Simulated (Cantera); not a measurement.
An adiabatic, constant-volume homogeneous reactor starts with CH₄ : O₂ : N₂ : H₂O = 1 : 3.64 : 13.7 : 2.6 (molar parts), at 1800 K and 5.00 bar. Integrator tolerance rtol = 1e-08.

Detailed kinetics in Cantera: GRI-Mech 3.0 (53 species, 325 reactions).

What does this change do: initial temperature 1800 to 1600 K?


```csv
quantity,before,after
time of steepest temperature rise,25.9 µs,0.125 ms
temperature at 0.400 s,2715 K,2604 K
equilibrium temperature,2715 K,2604 K
x(CH₄) at 0.400 s,<1e-12 (gas-phase equilibrium <1e-12),<1e-12 (gas-phase equilibrium <1e-12)
x(O₂) at 0.400 s,0.0683 (gas-phase equilibrium 0.0683),0.0696 (gas-phase equilibrium 0.0696)
x(H₂O) at 0.400 s,0.203 (gas-phase equilibrium 0.203),0.208 (gas-phase equilibrium 0.208)
x(CH₂O) at 0.400 s,8.09e-11 (gas-phase equilibrium 8.09e-11),3.21e-11 (gas-phase equilibrium 3.21e-11)
x(NO₂) at 0.400 s,1.91e-5 (gas-phase equilibrium 1.91e-5),1.88e-5 (gas-phase equilibrium 1.88e-5)
x(CO) at 0.400 s,0.00601 (gas-phase equilibrium 0.00601),0.00364 (gas-phase equilibrium 0.00364)
x(H₂O₂) at 0.400 s,1.58e-6 (gas-phase equilibrium 1.58e-6),1.38e-6 (gas-phase equilibrium 1.38e-6)
```
